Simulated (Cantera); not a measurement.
Input: 1 mol TiO₂, 1.2 mol CH₄, 0.23 mol N₂, held at 2598 K and 13300 Pa.

Cantera equilibrium calculation (NASA polynomials, part measured and part estimated; ideal gas, pure solids and liquids). Candidate condensed phases: C, C₆H₆, C₇H₈, C₈H₁₈, H₂O, Ti, TiC, TiN, TiO, TiO₂, Ti₂O₃, Ti₃O₅, Ti₄O₇; 139 gas species. Mutual solubility and eutectic melting of coexisting phases are not modelled. TiN, TiO: taken at fixed stoichiometry. Condensed phases not in the tables: solid solutions among these carbides, nitrides and lower oxides. Equilibrium is a limit: real reactors are often held back by kinetics, nucleation or transport.

Base state: H₂ 0.568, CO 0.304, H 0.0786, N₂ 0.0363, Ti 0.00691, TiO 0.00572, H₂O 0.000109, HCN 5.25e-5 (mole fractions); condensed: TiN(s) + TiO(l).

What changes in the equilibrium state with this change: temperature from 2598 K to 1050 K?


| species | before | after |
|---|---|---|
| H₂ | 0.568 | 0.900 |
| N₂ | 0.0363 | 0.0874 |
| CO | 0.304 | 0.00653 |
| H | 0.0786 | 2.11e-8 |
| Ti | 0.00691 | <1e-9 |
| TiO | 0.00572 | <1e-9 |
| CH₄ | 2.26e-8 | 0.00618 |
| TiO₂ | 1.82e-5 | <1e-9 |
| NH₃ | 1.03e-7 | 1.43e-5 |
| TiN(s), mol | 0.173 | 0 |
| TiO(l), mol | 0.777 | 0 |
| C(graphite), mol | 0 | 1.17 |
| TiO₂(rutile), mol | 0 | 0.930 |
| Ti₄O₇(s), mol | 0 | 0.0176 |
Condensed phases not in the tables: Magnéli phases beyond Ti₄O₇.

What changes in the equilibrium state with this change: TiO₂ replaced by CuO?


```csv
species,before,after
H₂,0.568,0.451
CO,0.304,0.208
Cu,0,0.208
HCN,5.25e-5,0.0122
N₂,0.0363,0.0410
H,0.0786,0.0700
Ti,0.00691,0
TiO,0.00572,0
Cu₂,0,0.000360
C₂H,1.84e-9,9.88e-5
C₄H₂,<1e-9,4.84e-5
"TiN(s), mol",0.173,0
"TiO(l), mol",0.777,0
"C(graphite), mol",0,0.0613
```
Further candidate phases: Cu, CuO, Cu(OH)₂, Cu₂O.
